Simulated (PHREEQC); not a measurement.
Predominance of Ag at 40 °C: total Ag 0.005 mol/kgw, in an inert sodium salt; pH is set by adding NaOH or an inert acid, and the ionic strength runs from 0.030 to 0.48 mol/kgw over the map. No CO2 enters from the air. The second axis is pe, inside the stability field of water, with full redox equilibrium. Only these solids could form: Ag2O, AgMetal.  Each point names the form that holds most of the Ag.

Equilibrium calculation in PHREEQC: ion-association model, wateq4f.dat.

Problem. At pe = 10, how does the predominant form change with pH (grid from 1 to 9, step 1)?

Solution. Ag+ at pH 1 to 8; Ag2O (solid) at pH 9.

Phases and species missing from the database can't appear, and slow reactions may keep a real system off this map. Away from 25 °C the constants follow the database's enthalpies or fits; those with neither stay at their 25 °C values.
